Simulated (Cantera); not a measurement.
Charge: 1 mol FeS, a varied amount of SO2, 0.062 mol CO2, equilibrated at 1700000 Pa.

Equilibrium computed with Cantera from the NASA thermochemical tables; the gas is ideal and each condensed phase is pure. Candidate condensed phases: C, Fe, Fe(CO)5, FeO, FeS, FeSO4, FeS2, Fe2O3, Fe2(SO4)3, Fe3O4, S; 25 gas species. Mutual solubility and eutectic melting of coexisting phases are not modelled. FeS: taken at fixed stoichiometry. Kinetics and transport are ignored.

Stable condensed phases, one row left out:

```
T in K \ n(SO2) in mol
         0.45 0.72 0.98  1.2  1.5  1.8    2  2.3  2.6  2.8  3.1
   1025     A    A    A    A    A    A    A    A    A    A    A
   1000     A    A    A    A    A    A    A    A    A    A    A
    950     B    B    B    B    B    B    B    B    B    B    B
    925     B    B    B    B    B    B    B    B    B    B    B
    900     B    B    B    B    B    B    B    B    B    B    B
    875     B    B    B    B    B    B    B    B    B    B    B
    850     B    B    B    B    B    B    B    B    B    B    B
    825     B    B    B    B    B    B    B    B    B    B    B
    800     B    B    B    B    B    B    B    B    B    B    B
    775     B    B    B    B    B    B    B    B    B    B    B
    750     C    C    D    D    D    D    D    D    D    D    D
    725     E    D    D    D    D    D    D    D    D    D    D
    700     E    D    D    D    D    D    D    D    D    D    D
```

A: FeS + Fe3O4; B: FeS2 + Fe3O4; C: FeSO4 + FeS2 + Fe3O4; D: FeSO4 + FeS2; E: FeSO4 + FeS2 + Fe2O3.

Give the row for 975 K.

0.45: FeS + Fe3O4; 0.72: FeS + Fe3O4; 0.98: FeS + Fe3O4; 1.2: FeS + Fe3O4; 1.5: FeS + Fe3O4; 1.8: FeS + Fe3O4; 2: FeS + Fe3O4; 2.3: FeS + Fe3O4; 2.6: FeS + Fe3O4; 2.8: FeS + Fe3O4; 3.1: FeS + Fe3O4.
